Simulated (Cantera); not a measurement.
Source: NASA polynomial tables (part measured, part estimated), evaluated in Cantera. Values are per mole of reaction as written; species without (g) are pure solids or liquids, kept so even where they would boil at 1 bar.

Question: Between 1725 and 1975 K, where is each reaction favourable under standard conditions?
- 2 NF3(g) + 3 Ca = N2(g) + 3 CaF2

Answer: 
- 2 NF3(g) + 3 Ca = N2(g) + 3 CaF2: ΔG° is -3035 kJ at 1725 K and -3004 kJ at 1975 K; it stays negative (K > 1). ΔH° is -3243 kJ and ΔS° -121 J/K at 1975 K.
